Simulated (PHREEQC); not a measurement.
PHREEQC input (Pitzer model, pitzer.dat):

```
SOLUTION 1
  temp 35
  units mol/kgw
  pH 7 charge
  Cl 0.0032
  S(6) 0.260068
  Fe 6.8e-05
  Na 0.52
END
```

Output (species under 1e-12 mol/kgw left out):

```
Initial solution 1.

-----------------------------Solution composition------------------------------

	Elements           Molality       Moles

	Cl                3.200e-03   3.200e-03
	Fe                6.800e-05   6.800e-05
	Na                5.200e-01   5.200e-01
	S(6)              2.601e-01   2.601e-01

----------------------------Description of solution----------------------------

                                       pH  =   3.412      Charge balance
                                       pe  =   4.000
    Specific Conductance (µS/cm,  35°C)  = 43903
                        Density (g/cm³)  =   1.02563
                               Volume (L)  =   1.01114
                        Activity of water  =   0.990
                 Ionic strength (mol/kgw)  =   7.786e-01
                       Mass of water (kg)  =   1.000e+00
                 Total alkalinity (eq/kg)  =  -3.200e-03
                       Temperature (°C)  =  35.00
                  Electrical balance (eq)  =  -7.504e-13
 Percent error, 100*(Cat-|An|)/(Cat+|An|)  =  -0.00
                               Iterations  =  17
                         Gamma iterations  =   4
                      Osmotic coefficient  =   0.73679
                         Density of water  =   0.99403
                                  Total H  = 1.110156e+02
                                  Total O  = 5.654649e+01

----------------------------Distribution of species----------------------------

                                                    MacInnes  MacInnes
                                MacInnes       Log       Log       Log    mole V
   Species          Molality    Activity  Molality  Activity     Gamma  cm³/mol

   H+              7.830e-04   3.869e-04    -3.106    -3.412    -0.306      0.00
   OH-             8.816e-11   5.348e-11   -10.055   -10.272    -0.217     -2.12
   H2O             5.551e+01   9.896e-01     1.744    -0.005     0.000     18.12
Cl            3.200e-03
   Cl-             3.200e-03   1.986e-03    -2.495    -2.702    -0.207     19.08
Fe            6.800e-05
   Fe+2            6.800e-05   5.168e-06    -4.167    -5.287    -1.119    -20.05
Na            5.200e-01
   Na+             5.200e-01   2.961e-01    -0.284    -0.528    -0.244     -0.05
S(6)          2.601e-01
   SO4-2           2.577e-01   3.022e-02    -0.589    -1.520    -0.931     19.40
   HSO4-           2.417e-03   1.478e-03    -2.617    -2.830    -0.214     41.61

------------------------------Saturation indices-------------------------------

  Phase               SI** log IAP   log K(308 K,   1 atm)

  H2O(g)           -1.26     -0.00    1.26  H2O
  Halite           -4.83     -3.23    1.60  NaCl
  Mirabilite       -1.78     -2.62   -0.84  Na2SO4:10H2O
  Thenardite       -2.23     -2.58   -0.35  Na2SO4

**For a gas, SI = log10(fugacity). Fugacity = pressure * phi / 1 atm.
  For ideal gases, phi = 1.
```

No solid was allowed to form. Rows of some solids may be left out of the saturation table. The pe isn't typed and stays at its default of 4, so the indices of metals, sulfur and redox gases mean little. Solids whose constants lack an enthalpy keep their 25 °C log K in the table.
